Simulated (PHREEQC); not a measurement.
3.2 g of hydrous ferric oxide (600 m²/g; 0.2 weak and 0.005 strong sites per Fe, Dzombak-Morel constants, diffuse double layer) in 1 kg of water with 0.1 mol/kgw of an inert sodium salt and 0.0067 mol SrCl2 and 0.0021 mol CuCl2, at 25 °C; the pH is set by adding NaOH or the inert anion's acid. Oxygen alone is held at its pressure in air (log pO2 = -0.68). CO2 from the air is kept out. Nothing may precipitate in this run.

Model: ion-association model, wateq4f.dat, run in PHREEQC.

Q: Predict surface charge σ (C/m²), surface potential ψ (mV) at pH = 6, 7.

A: 
```json
[
 {"pH": "6", "surface charge σ (C/m²)": "0.155", "surface potential ψ (mV)": "105"},
 {"pH": "7", "surface charge σ (C/m²)": "0.084", "surface potential ψ (mV)": "75"}
]
```

Along this series the solution becomes supersaturated in solids that the run did not let form, among them Tenorite, Atacamite. Species that the database lacks are ignored. The database's constant for dissolved Cu(OH)2 is higher than later reviews accept.
